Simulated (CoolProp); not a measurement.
1-butene at 261.24 K and 1.18 MPa is throttled through a valve to 0.608 MPa with no heat exchange. Each further row changes one setting.

Values from CoolProp's reference Helmholtz-energy equation of state, Lemmon 2005. It is a short technical equation, of lower accuracy than the large ones.

```csv
case,temperature change (K),final density (kg/m³)
as stated,+0.2,632
outlet pressure 0.182 MPa,+0.4,632
outlet pressure 0.79 MPa,+0.2,633
```
